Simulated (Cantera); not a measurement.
Source: NASA polynomial tables (part measured, part estimated), evaluated in Cantera. Values are per mole of reaction as written; species without (g) are pure solids or liquids, kept so even where they would boil at 1 bar.

### Question
Between 373 and 823 K, where is each reaction favourable under standard conditions?
- FeCl3 ⇌ Fe + 3 Cl(g)
- 2 FeCl3 + Fe ⇌ 3 FeCl2

### Answer
- FeCl3 ⇌ Fe + 3 Cl(g): ΔG° is 621 kJ at 373 K and 473 kJ at 823 K; it stays positive (K < 1). ΔH° is 708 kJ and ΔS° 285 J/K at 823 K.
- 2 FeCl3 + Fe ⇌ 3 FeCl2: ΔG° is -242 kJ at 373 K and -221 kJ at 823 K; it stays negative (K > 1). ΔH° is -328 kJ and ΔS° -130 J/K at 823 K.
